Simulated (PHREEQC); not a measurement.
Part of a PHREEQC output (ion-association model, phreeqc.dat) (species under 1e-09 mol/kgw left out):

```
Initial solution 1.

-----------------------------Solution composition------------------------------

	Elements           Molality       Moles

	Ca                2.200e-03   2.200e-03
	Cl                4.400e-03   4.400e-03
	Mg                1.500e-03   1.500e-03
	Na                7.200e-04   7.200e-04
	S(6)              1.860e-03   1.860e-03

----------------------------Description of solution----------------------------

                                       pH  =   6.735      Charge balance
                                       pe  =   4.000
    Specific Conductance (µS/cm,  39°C)  = 1138
                        Density (g/cm³)  =   0.99302
                               Volume (L)  =   1.00751
                        Activity of water  =   1.000
                 Ionic strength (mol/kgw)  =   1.182e-02
                       Mass of water (kg)  =   1.000e+00
                 Total alkalinity (eq/kg)  =   1.420e-18
                       Temperature (°C)  =  39.00
                  Electrical balance (eq)  =   6.836e-15
 Percent error, 100*(Cat-|An|)/(Cat+|An|)  =   0.00
                               Iterations  =   4
                                  Total H  = 1.110124e+02
                                  Total O  = 5.551366e+01

----------------------------Distribution of species----------------------------

                                               Log       Log       Log    mole V
   Species          Molality    Activity  Molality  Activity     Gamma  cm³/mol

   H+              2.033e-07   1.842e-07    -6.692    -6.735    -0.043      0.00
   OH-             1.672e-07   1.488e-07    -6.777    -6.827    -0.051     -3.70
   H2O             5.551e+01   9.998e-01     1.744    -0.000     0.000     18.15
Ca            2.200e-03
   Ca+2            1.977e-03   1.274e-03    -2.704    -2.895    -0.191    -17.84
   CaSO4           2.229e-04   2.235e-04    -3.652    -3.651     0.001      7.94
   CaOH+           1.286e-09   1.148e-09    -8.891    -8.940    -0.049     (0)
Cl            4.400e-03
   Cl-             4.400e-03   3.921e-03    -2.357    -2.407    -0.050     18.36
Mg            1.500e-03
   Mg+2            1.259e-03   8.176e-04    -2.900    -3.087    -0.188    -22.08
   MgSO4           2.407e-04   2.414e-04    -3.618    -3.617     0.001      6.28
   MgOH+           5.995e-08   5.391e-08    -7.222    -7.268    -0.046     (0)
Na            7.200e-04
   Na+             7.165e-04   6.406e-04    -3.145    -3.193    -0.049     -0.76
   NaSO4-          3.481e-06   3.119e-06    -5.458    -5.506    -0.048     13.78
S(6)          1.860e-03
   SO4-2           1.393e-03   8.925e-04    -2.856    -3.049    -0.193     16.06
   MgSO4           2.407e-04   2.414e-04    -3.618    -3.617     0.001      6.28
   CaSO4           2.229e-04   2.235e-04    -3.652    -3.651     0.001      7.94
   NaSO4-          3.481e-06   3.119e-06    -5.458    -5.506    -0.048     13.78
   HSO4-           2.470e-08   2.205e-08    -7.607    -7.657    -0.049     41.05

------------------------------Saturation indices-------------------------------

  Phase               SI** log IAP   log K(312 K,   1 atm)

  Gypsum           -1.35     -5.94   -4.60  CaSO4:2H2O
  H2(g)           -21.55    -24.68   -3.13  H2
  H2O(g)           -1.16     -0.00    1.16  H2O
  Halite           -7.18     -5.60    1.58  NaCl
  O2(g)           -35.73    -38.71   -2.98  O2

**For a gas, SI = log10(fugacity). Fugacity = pressure * phi / 1 atm.
  For ideal gases, phi = 1.
```

Task: What share of the Ca does its main species hold, and what mean charge does dissolved Ca carry?

Result: Ca+2 holds 90 % of the Ca; over all its species the charge per Ca is 1.80.

Precipitation was switched off in this run. Away from 25 °C the constants follow the database's enthalpies or fits; those with neither stay at their 25 °C values. Rows of some solids may be left out of the saturation table. The pe isn't typed and stays at its default of 4, so the indices of metals, sulfur and redox gases mean little. Solids whose constants lack an enthalpy keep their 25 °C log K in the table.
